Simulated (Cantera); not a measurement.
Input (Python, Cantera) and output of one run.

```python
import numpy as np
import cantera as ct

gas_names = """
    N NO NO2 NO3 N2 N2O O O2 O3 Si SiN SiO SiO2 Si2 Si2N Si3
""".split()
cond_names = """
    Si(cr) Si(L) SiO2(Lqz) SiO2(hqz) SiO2(L) Si2N2O(s) Si3N4(a)
""".split()


# ... load() reads the species with a 1 bar reference pressure and builds the phases ...
atoms = {
    'Si3N4': {'Si': 3, 'N': 4},
    'O2': {'O': 2},
    'N2': {'N': 2},
}
top_T = {'Si2N2O(s)': 2100, 'Si3N4(a)': 2400}  # K; cautious upper limits of use, not melting points


# ... equilibrate(T, P, feed) seeds the gas with the atoms and calls Mixture.equilibrate('TP', solver="vcs", rtol=1e-11, max_steps=5000) ...
results = []
P = 18  # Pa
for T in [1323, 1373, 1423, 1473, 1523, 1573, 1623, 1673, 1723, 1773, 1823, 1873]:
    for m in [4.1, 5.1, 6.2, 7.6, 9.4, 11, 14, 17, 21, 26, 32]:
        feed = {'Si3N4': 1, 'O2': 0.82, 'N2': m}  # mol
        mix = equilibrate(T, P, feed)
        results.append((T, P, feed, dict(zip(mix.species_names, mix.species_moles))))

for T, P, feed, n in results:
    print(f"{T:7g} {feed['N2']:10.4g}  " + (" + ".join(c for c in cond_names if n.get(c, 0) > 1e-12) or "gas only"))
```

It prints:

```
   1323        4.1  SiO2(hqz) + Si2N2O(s)
   1323        5.1  SiO2(hqz) + Si2N2O(s)
   1323        6.2  SiO2(hqz) + Si2N2O(s)
   1323        7.6  SiO2(hqz) + Si2N2O(s)
   1323        9.4  SiO2(hqz) + Si2N2O(s)
   1323         11  SiO2(hqz) + Si2N2O(s)
   1323         14  SiO2(hqz) + Si2N2O(s)
   1323         17  SiO2(hqz) + Si2N2O(s)
   1323         21  SiO2(hqz) + Si2N2O(s)
   1323         26  SiO2(hqz) + Si2N2O(s)
   1323         32  SiO2(hqz) + Si2N2O(s)
   1373        4.1  SiO2(hqz) + Si2N2O(s)
   1373        5.1  SiO2(hqz) + Si2N2O(s)
   1373        6.2  SiO2(hqz) + Si2N2O(s)
   1373        7.6  SiO2(hqz) + Si2N2O(s)
   1373        9.4  SiO2(hqz) + Si2N2O(s)
   1373         11  SiO2(hqz) + Si2N2O(s)
   1373         14  SiO2(hqz) + Si2N2O(s)
   1373         17  SiO2(hqz) + Si2N2O(s)
   1373         21  SiO2(hqz) + Si2N2O(s)
   1373         26  SiO2(hqz) + Si2N2O(s)
   1373         32  SiO2(hqz) + Si2N2O(s)
   1423        4.1  SiO2(hqz) + Si2N2O(s)
   1423        5.1  SiO2(hqz) + Si2N2O(s)
   1423        6.2  SiO2(hqz) + Si2N2O(s)
   1423        7.6  SiO2(hqz) + Si2N2O(s)
   1423        9.4  SiO2(hqz) + Si2N2O(s)
   1423         11  Si2N2O(s)
   1423         14  Si2N2O(s)
   1423         17  Si2N2O(s)
   1423         21  Si2N2O(s)
   1423         26  Si2N2O(s)
   1423         32  Si2N2O(s)
   1473        4.1  Si2N2O(s)
   1473        5.1  Si2N2O(s)
   1473        6.2  Si2N2O(s)
   1473        7.6  Si2N2O(s)
   1473        9.4  Si2N2O(s)
   1473         11  Si2N2O(s)
   1473         14  Si2N2O(s)
   1473         17  Si2N2O(s)
   1473         21  Si2N2O(s)
   1473         26  Si2N2O(s)
   1473         32  Si2N2O(s)
   1523        4.1  Si2N2O(s)
   1523        5.1  Si2N2O(s)
   1523        6.2  Si2N2O(s)
   1523        7.6  Si2N2O(s)
   1523        9.4  Si2N2O(s)
   1523         11  Si2N2O(s)
   1523         14  Si2N2O(s)
   1523         17  Si2N2O(s)
   1523         21  Si2N2O(s)
   1523         26  Si2N2O(s)
   1523         32  Si2N2O(s)
   1573        4.1  Si2N2O(s)
   1573        5.1  Si2N2O(s)
   1573        6.2  Si2N2O(s)
   1573        7.6  Si2N2O(s)
   1573        9.4  Si(cr) + Si2N2O(s)
   1573         11  Si(cr) + Si2N2O(s)
   1573         14  Si(cr) + Si2N2O(s)
   1573         17  Si(cr) + Si2N2O(s)
   1573         21  Si(cr) + Si2N2O(s)
   1573         26  Si(cr) + Si2N2O(s)
   1573         32  Si(cr) + Si2N2O(s)
   1623        4.1  Si(cr)
   1623        5.1  Si(cr)
   1623        6.2  Si(cr)
   1623        7.6  Si(cr)
   1623        9.4  Si(cr)
   1623         11  Si(cr)
   1623         14  Si(cr)
   1623         17  Si(cr)
   1623         21  Si(cr)
   1623         26  Si(cr)
   1623         32  Si(cr)
   1673        4.1  Si(cr)
   1673        5.1  Si(cr)
   1673        6.2  Si(cr)
   1673        7.6  Si(cr)
   1673        9.4  Si(cr)
   1673         11  Si(cr)
   1673         14  Si(cr)
   1673         17  Si(cr)
   1673         21  Si(cr)
   1673         26  Si(cr)
   1673         32  Si(cr)
   1723        4.1  Si(L)
   1723        5.1  Si(L)
   1723        6.2  Si(L)
   1723        7.6  Si(L)
   1723        9.4  Si(L)
   1723         11  Si(L)
   1723         14  Si(L)
   1723         17  Si(L)
   1723         21  Si(L)
   1723         26  Si(L)
   1723         32  Si(L)
   1773        4.1  Si(L)
   1773        5.1  Si(L)
   1773        6.2  Si(L)
   1773        7.6  Si(L)
   1773        9.4  Si(L)
   1773         11  Si(L)
   1773         14  Si(L)
   1773         17  Si(L)
   1773         21  Si(L)
   1773         26  Si(L)
   1773         32  Si(L)
   1823        4.1  Si(L)
   1823        5.1  Si(L)
   1823        6.2  Si(L)
   1823        7.6  Si(L)
   1823        9.4  Si(L)
   1823         11  Si(L)
   1823         14  Si(L)
   1823         17  Si(L)
   1823         21  Si(L)
   1823         26  Si(L)
   1823         32  Si(L)
   1873        4.1  Si(L)
   1873        5.1  Si(L)
   1873        6.2  Si(L)
   1873        7.6  Si(L)
   1873        9.4  Si(L)
   1873         11  Si(L)
   1873         14  Si(L)
   1873         17  Si(L)
   1873         21  Si(L)
   1873         26  gas only
   1873         32  gas only
```

Method: chemical equilibrium by Gibbs-energy minimisation in Cantera with the NASA 1993 tables (ideal gas, pure condensed phases). Mutual solubility and eutectic melting of coexisting phases are not modelled. The tables hold silica as quartz up to 1696 K and as liquid above; real silica turns to tridymite and cristobalite and melts near 1996 K.
